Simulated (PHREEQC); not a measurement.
PHREEQC input (Pitzer model, pitzer.dat):

```
SOLUTION 1
  temp 25
  units mol/kgw
  pH 7 charge
  Cl 5.3
  Li 5.1
  Ba 0.1
END
```

Output (species under 1e-12 mol/kgw left out):

```
Initial solution 1.

-----------------------------Solution composition------------------------------

	Elements           Molality       Moles

	Ba                1.000e-01   1.000e-01
	Cl                5.300e+00   5.300e+00
	Li                5.100e+00   5.100e+00

----------------------------Description of solution----------------------------

                                       pH  =   6.004      Charge balance
                                       pe  =   4.000
    Specific Conductance (µS/cm,  25°C)  = 210624
                        Density (g/cm³)  =   1.11541
                               Volume (L)  =   1.10904
                        Activity of water  =   0.734
                 Ionic strength (mol/kgw)  =   5.400e+00
                       Mass of water (kg)  =   1.000e+00
                 Total alkalinity (eq/kg)  =   3.252e-16
                       Temperature (°C)  =  25.00
                  Electrical balance (eq)  =  -1.641e-13
 Percent error, 100*(Cat-|An|)/(Cat+|An|)  =  -0.00
                               Iterations  =  10
                         Gamma iterations  =   5
                      Osmotic coefficient  =   1.63200
                         Density of water  =   0.99704
                                  Total H  = 1.110124e+02
                                  Total O  = 5.550622e+01

----------------------------Distribution of species----------------------------

                                                    MacInnes  MacInnes
                                MacInnes       Log       Log       Log    mole V
   Species          Molality    Activity  Molality  Activity     Gamma  cm³/mol

   OH-             1.080e-07   7.508e-09    -6.966    -8.124    -1.158      3.94
   H+              1.080e-07   9.900e-07    -6.966    -6.004     0.962      0.00
   H2O             5.551e+01   7.344e-01     1.744    -0.134     0.000     18.07
Ba            1.000e-01
   Ba+2            1.000e-01   1.456e-01    -1.000    -0.837     0.163     -6.60
Cl            5.300e+00
   Cl-             5.300e+00   3.181e+00     0.724     0.503    -0.222     20.00
Li            5.100e+00
   Li+             5.100e+00   3.797e+01     0.708     1.579     0.872      0.14

------------------------------Saturation indices-------------------------------

  Phase               SI** log IAP   log K(298 K,   1 atm)

  H2O(g)           -1.64     -0.13    1.50  H2O

**For a gas, SI = log10(fugacity). Fugacity = pressure * phi / 1 atm.
  For ideal gases, phi = 1.
```

No solid was allowed to form. Rows of some solids may be left out of the saturation table. The pe isn't typed and stays at its default of 4, so the indices of metals, sulfur and redox gases mean little.
